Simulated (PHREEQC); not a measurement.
Silver or lead bath: an equilibrium model

Solution (25 °C): 0.0013 mol Pb(NO3)2, 0.091 mol KBr and 0.23 mol Na2SO4 per kg of water. Closed to the air; pH follows from the charge balance.

Equilibrium calculation in PHREEQC: ion-association model, wateq4f.dat.

Q: Give the saturation index SI = log(IAP/K) of Mirabilite (Na2SO4:10H2O), Larnakite (PbO:PbSO4), Pb(OH)2 (Pb(OH)2), Litharge (PbO), before anything precipitates. Which could form?

A: Mirabilite -1.58; Larnakite +2.68; Pb(OH)2 +0.16; Litharge -4.40. Supersaturated: Larnakite, Pb(OH)2. (pH 6.35.)

A positive SI says that a solid can form, not how fast.
